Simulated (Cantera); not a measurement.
# Reactions in the system C-O-Ti

Source: NASA polynomial tables (part measured, part estimated), evaluated in Cantera. Values are per mole of reaction as written; species without (g) are pure solids or liquids, kept so even where they would boil at 1 bar. TiC, TiO: taken at fixed stoichiometry.

7 O(g) + 2 TiC = Ti₂O₃ + 2 CO₂(g)

| T (K) | ΔH° (kJ) | ΔS° (J/K) | ΔG° (kJ) | log10 K |
|---|---|---|---|---|
| 500 | -3689.1 | -685.6 | -3346.3 | 349.58 |
| 575 | -3690.3 | -687.9 | -3294.8 | 299.30 |
| 650 | -3691.2 | -689.3 | -3243.1 | 260.62 |
| 725 | -3691.7 | -690.1 | -3191.4 | 229.93 |
| 800 | -3691.9 | -690.3 | -3139.6 | 204.99 |
| 875 | -3691.9 | -690.3 | -3087.9 | 184.33 |
| 950 | -3691.6 | -690.0 | -3036.1 | 166.93 |

C + Ti₂O₃ = CO(g) + 2 TiO

```tsv
T (K)	ΔH° (kJ)	ΔS° (J/K)	ΔG° (kJ)	log10 K
500	321.7	177.0	233.3	-24.37
575	320.3	174.2	220.1	-19.99
650	318.7	171.6	207.1	-16.64
725	317.1	169.3	194.3	-14.00
800	315.5	167.2	181.7	-11.87
875	314.0	165.4	169.3	-10.10
950	312.6	163.9	156.9	-8.63
```

C + TiO₂ = 2 O(g) + TiC

| T (K) | ΔH° (kJ) | ΔS° (J/K) | ΔG° (kJ) | log10 K |
|---|---|---|---|---|
| 500 | 1260.9 | 295.3 | 1113.2 | -116.30 |
| 575 | 1261.2 | 296.0 | 1091.1 | -99.11 |
| 650 | 1261.5 | 296.3 | 1068.8 | -85.89 |
| 725 | 1261.5 | 296.4 | 1046.6 | -75.41 |
| 800 | 1261.5 | 296.4 | 1024.4 | -66.88 |
| 875 | 1261.4 | 296.3 | 1002.2 | -59.82 |
| 950 | 1261.2 | 296.0 | 980.0 | -53.88 |

CO₂(g) + TiC = 2 C + TiO₂

```tsv
T (K)	ΔH° (kJ)	ΔS° (J/K)	ΔG° (kJ)	log10 K
500	-366.3	-174.1	-279.2	29.17
575	-365.7	-173.1	-266.2	24.18
650	-365.1	-172.0	-253.3	20.35
725	-364.3	-170.9	-240.4	17.32
800	-363.5	-169.8	-227.6	14.86
875	-362.6	-168.8	-214.9	12.83
950	-361.7	-167.8	-202.3	11.12
```
